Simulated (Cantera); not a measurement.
Titanium nitride, carbide and oxide coatings: Ti + CH4 + N2 + O2

A closed system holds: 1 mol Ti, 0.25 mol CH4, 260 mol N2, a varied amount of O2, at 34.0 mbar.

Equilibrium computed with Cantera from the NASA thermochemical tables; the gas is ideal and each condensed phase is pure. Candidate condensed phases: C, C6H6, C7H8, C8H18, H2O, Ti, TiC, TiN, TiO, TiO2, Ti2O3, Ti3O5, Ti4O7; 139 gas species. Mutual solubility and eutectic melting of coexisting phases are not modelled. TiN: taken at fixed stoichiometry. Condensed phases not in the tables: Magnéli phases beyond Ti4O7. Rates play no part.

Task: Map the stable condensed phases over T = 1000, 1100, 1200, 1300, 1400, 1500, 1600, 1700, 1800, 1900, 2000 K and n(O2) in mol = 0.16, 0.23, 0.33, 0.47, 0.69, 1, 1.4, 2.1.

Result: 
```
T in K \ n(O2) in mol
         0.16 0.23 0.33 0.47 0.69    1  1.4  2.1
   2000     A    A    A    A    A    B    C    C
   1900     A    A    A    A    A    B    C    C
   1800     A    A    A    A    A    B    C    C
   1700     A    A    A    A    A    B    C    C
   1600     D    D    D    D    D    B    C    C
   1500     D    D    D    D    D    B    C    C
   1400     D    D    D    D    D    B    C    C
   1300     D    D    D    D    D    B    C    C
   1200     E    E    E    E    E    E    C    C
   1100     E    E    E    E    E    F    C    C
   1000     G    G    G    G    G    G    C    C
```
A: TiN + Ti2O3; B: Ti3O5 + Ti4O7; C: TiO2; D: TiN + Ti3O5; E: TiN + Ti4O7; F: Ti4O7; G: TiN + TiO2.
